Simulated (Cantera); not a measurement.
**Stirred combustor or abatement burner**

A perfectly stirred reactor is fed with 4.25 % C₂H₆, 20.1 % O₂, 75.6 % N₂, equivalence ratio 0.74, at 12.8 atm; it is adiabatic with a 575 K inlet, and is followed from long to short residence time, starting on the burning branch (τ in s: 0.28, 0.12, 0.055, 0.024, 0.011, 0.0048, 0.0022, 0.00096, 0.00043, 0.00019, 8.5e-05, 3.8e-05, 1.7e-05).

Detailed kinetics in Cantera: GRI-Mech 3.0 (53 species, 325 reactions). The pressure lies above the range GRI-Mech 3.0 was tuned for (to about 10 atm).

| τ (s) | T (K) | x C₂H₆ | x O₂ | x NO | x C₂H₄ | x OH |
|---|---|---|---|---|---|---|
| 0.28 | 2146 | 2.02e-8 | 0.0494 | 0.00316 | 6.47e-8 | 0.00163 |
| 0.12 | 2148 | 4.63e-8 | 0.0499 | 0.00217 | 1.48e-7 | 0.00166 |
| 0.055 | 2149 | 9.93e-8 | 0.0503 | 0.00137 | 3.18e-7 | 0.00169 |
| 0.024 | 2150 | 2.23e-7 | 0.0506 | 0.000773 | 7.13e-7 | 0.00173 |
| 0.011 | 2149 | 4.74e-7 | 0.0508 | 0.000437 | 1.51e-6 | 0.00180 |
| 0.0048 | 2147 | 1.04e-6 | 0.0510 | 0.000246 | 3.26e-6 | 0.00193 |
| 0.0022 | 2142 | 2.10e-6 | 0.0512 | 0.000156 | 6.49e-6 | 0.00215 |
| 0.00096 | 2134 | 4.30e-6 | 0.0516 | 0.000106 | 1.27e-5 | 0.00250 |
| 0.00043 | 2119 | 8.37e-6 | 0.0522 | 7.86e-5 | 2.31e-5 | 0.00296 |
| 0.00019 | 2096 | 1.63e-5 | 0.0533 | 5.82e-5 | 4.02e-5 | 0.00348 |
| 8.5e-5 | 2061 | 3.23e-5 | 0.0552 | 4.16e-5 | 6.72e-5 | 0.00393 |
| 3.8e-5 | 2005 | 6.91e-5 | 0.0588 | 2.68e-5 | 0.000116 | 0.00407 |
| 1.7e-5 | 1880 | 0.000230 | 0.0684 | 9.32e-6 | 0.000316 | 0.00286 |
x: mole fraction; the columns are a selection and need not sum to one.
